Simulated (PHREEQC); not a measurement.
PHREEQC input (ion-association model, phreeqc.dat):

```
SOLUTION 1
  temp 25
  units mmol/kgw
  pH 7 charge
  P 6.3
  F 6.6
END
```

Output (species under 1e-10 mol/kgw left out):

```
Initial solution 1.

-----------------------------Solution composition------------------------------

	Elements           Molality       Moles

	F                 6.600e-03   6.600e-03
	P                 6.300e-03   6.300e-03

----------------------------Description of solution----------------------------

                                       pH  =   2.346      Charge balance
                                       pe  =   4.000
    Specific Conductance (µS/cm,  25°C)  = 1766
                        Density (g/cm³)  =   0.99748
                               Volume (L)  =   1.00328
                        Activity of water  =   1.000
                 Ionic strength (mol/kgw)  =   4.821e-03
                       Mass of water (kg)  =   1.000e+00
                 Total alkalinity (eq/kg)  =  -1.290e-02
                       Temperature (°C)  =  25.00
                  Electrical balance (eq)  =  -5.120e-13
 Percent error, 100*(Cat-|An|)/(Cat+|An|)  =  -0.00
                               Iterations  =   8
                                  Total H  = 1.110379e+02
                                  Total O  = 5.553142e+01

----------------------------Distribution of species----------------------------

                                               Log       Log       Log    mole V
   Species          Molality    Activity  Molality  Activity     Gamma  cm³/mol

   H+              4.821e-03   4.506e-03    -2.317    -2.346    -0.029      0.00
   H2O             5.551e+01   9.997e-01     1.744    -0.000     0.000     18.07
F             6.600e-03
   HF              5.657e-03   5.663e-03    -2.247    -2.247     0.000     12.50
   F-              9.038e-04   8.380e-04    -3.044    -3.077    -0.033     -1.28
   HF2-            1.962e-05   1.821e-05    -4.707    -4.740    -0.032     22.10
P             6.300e-03
   H2PO4-          3.898e-03   3.625e-03    -2.409    -2.441    -0.032     33.25
   H3PO4           2.402e-03   2.405e-03    -2.619    -2.619     0.000     47.41
   HPO4-2          6.694e-08   4.995e-08    -7.174    -7.301    -0.127      6.85

------------------------------Saturation indices-------------------------------

  Phase               SI** log IAP   log K(298 K,   1 atm)

  H2(g)           -12.74    -15.84   -3.10  H2
  H2O(g)           -1.50     -0.00    1.50  H2O
  O2(g)           -57.80    -60.70   -2.89  O2

**For a gas, SI = log10(fugacity). Fugacity = pressure * phi / 1 atm.
  For ideal gases, phi = 1.
```

No solid was allowed to form. Rows of some solids may be left out of the saturation table. The pe isn't typed and stays at its default of 4, so the indices of metals, sulfur and redox gases mean little.
